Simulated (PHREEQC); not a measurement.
PHREEQC input (ion-association model, phreeqc.dat):

```
SOLUTION 1
  temp 69
  units mol/kgw
  pH 7 charge
  S(6) 0.0083
  Zn 0.0013
  Br 0.05
  Mg 0.025
END
```

Output:

```
Initial solution 1.

-----------------------------Solution composition------------------------------

	Elements           Molality       Moles

	Br                5.000e-02   5.000e-02
	Mg                2.500e-02   2.500e-02
	S(6)              8.300e-03   8.300e-03
	Zn                1.300e-03   1.300e-03

----------------------------Description of solution----------------------------

                                       pH  =   2.026      Charge balance
                                       pe  =   4.000
    Specific Conductance (µS/cm,  69°C)  = 18414
                        Density (g/cm³)  =   0.98283
                               Volume (L)  =   1.02307
                        Activity of water  =   0.998
                 Ionic strength (mol/kgw)  =   8.077e-02
                       Mass of water (kg)  =   1.000e+00
                 Total alkalinity (eq/kg)  =  -1.400e-02
                       Temperature (°C)  =  69.00
                  Electrical balance (eq)  =   1.407e-10
 Percent error, 100*(Cat-|An|)/(Cat+|An|)  =   0.00
                               Iterations  =   9
                                  Total H  = 1.110264e+02
                                  Total O  = 5.553942e+01

----------------------------Distribution of species----------------------------

                                               Log       Log       Log    mole V
   Species          Molality    Activity  Molality  Activity     Gamma  cm³/mol

   H+              1.147e-02   9.428e-03    -1.941    -2.026    -0.085      0.00
   OH-             2.140e-11   1.629e-11   -10.670   -10.788    -0.119     -3.76
   H2O             5.551e+01   9.984e-01     1.744    -0.001     0.000     18.42
Br            5.000e-02
   Br-             4.999e-02   3.766e-02    -1.301    -1.424    -0.123     25.29
   ZnBr+           5.683e-06   4.414e-06    -5.245    -5.355    -0.110     (0)
   ZnBr2           6.496e-08   6.618e-08    -7.187    -7.179     0.008     (0)
H(0)          8.432e-16
   H2              4.216e-16   4.295e-16   -15.375   -15.367     0.008     28.58
Mg            2.500e-02
   Mg+2            2.126e-02   8.487e-03    -1.672    -2.071    -0.399    -22.67
   MgSO4           3.740e-03   3.810e-03    -2.427    -2.419     0.008      6.86
   MgOH+           1.303e-10   1.041e-10    -9.885    -9.983    -0.098     (0)
O(0)          0.000e+00
   O2              0.000e+00   0.000e+00   -49.282   -49.274     0.008     32.75
S(6)          8.300e-03
   MgSO4           3.740e-03   3.810e-03    -2.427    -2.419     0.008      6.86
   HSO4-           2.532e-03   1.967e-03    -2.597    -2.706    -0.110     41.73
   SO4-2           1.927e-03   7.134e-04    -2.715    -3.147    -0.432     17.12
   ZnSO4           9.826e-05   1.001e-04    -4.008    -4.000     0.008     17.39
   Zn(SO4)2-2      1.187e-06   4.321e-07    -5.925    -6.364    -0.439     10.83
Zn            1.300e-03
   Zn+2            1.195e-03   4.456e-04    -2.923    -3.351    -0.428    -27.05
   ZnSO4           9.826e-05   1.001e-04    -4.008    -4.000     0.008     17.39
   ZnBr+           5.683e-06   4.414e-06    -5.245    -5.355    -0.110     (0)
   Zn(SO4)2-2      1.187e-06   4.321e-07    -5.925    -6.364    -0.439     10.83
   ZnBr2           6.496e-08   6.618e-08    -7.187    -7.179     0.008     (0)
   ZnOH+           1.221e-09   9.482e-10    -8.913    -9.023    -0.110     (0)
   Zn(OH)2         6.175e-17   6.291e-17   -16.209   -16.201     0.008     (0)
   Zn(OH)3-        2.713e-26   2.107e-26   -25.567   -25.676    -0.110     (0)
   Zn(OH)4-2       9.717e-37   3.537e-37   -36.012   -36.451    -0.439     (0)

------------------------------Saturation indices-------------------------------

  Phase               SI** log IAP   log K(342 K,   1 atm)

  H2(g)           -12.23    -15.37   -3.14  H2
  H2O(g)           -0.53     -0.00    0.53  H2O
  O2(g)           -46.19    -49.27   -3.09  O2
  Zn(OH)2(e)      -10.80      0.70   11.50  Zn(OH)2

**For a gas, SI = log10(fugacity). Fugacity = pressure * phi / 1 atm.
  For ideal gases, phi = 1.
```

This is a speciation only: nothing precipitates in the calculation. At this temperature some constants are extrapolated from 25 °C, and those without enthalpy data are left unchanged. Rows of some solids may be left out of the saturation table. The pe isn't typed and stays at its default of 4, so the indices of metals, sulfur and redox gases mean little. Solids whose constants lack an enthalpy keep their 25 °C log K in the table.
